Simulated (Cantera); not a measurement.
Standard-state values (1 bar) from the NASA 1993 polynomials, evaluated with Cantera. Values are per mole of reaction as written; species without (g) are pure solids or liquids, kept so even where they would boil at 1 bar.

ZrO₂(g) + H₂(g) = H₂O₂(g) + Zr

```
T (K)  ΔH° (kJ)  ΔS° (J/K)  ΔG° (kJ)  log10 K  condensed phases
-----  --------  ---------  --------  -------  ----------------
300           ?          ?         ?        ?             Zr(α)
1675      159.2     -125.9     370.0   -11.54             Zr(β)
1725          ?          ?         ?        ?             Zr(β)
1775          ?          ?         ?        ?             Zr(β)
1825      161.1     -124.8     388.8   -11.13             Zr(β)
1875      161.8     -124.4     395.0   -11.00             Zr(β)
1925      162.6     -124.0     401.2   -10.89             Zr(β)
1975      163.3     -123.6     407.4   -10.78             Zr(β)
2025          ?          ?         ?        ?             Zr(β)
```

### Question
Fill in the missing entries.

### Answer

- 300, ΔH° (kJ): 149.9
- 300, ΔS° (J/K): -131.1
- 300, ΔG° (kJ): 189.2
- 300, log10 K: -32.94
- 1725, ΔH° (kJ): 159.8
- 1725, ΔS° (J/K): -125.5
- 1725, ΔG° (kJ): 376.3
- 1725, log10 K: -11.39
- 1775, ΔH° (kJ): 160.4
- 1775, ΔS° (J/K): -125.1
- 1775, ΔG° (kJ): 382.5
- 1775, log10 K: -11.26
- 2025, ΔH° (kJ): 164.2
- 2025, ΔS° (J/K): -123.2
- 2025, ΔG° (kJ): 413.6
- 2025, log10 K: -10.67
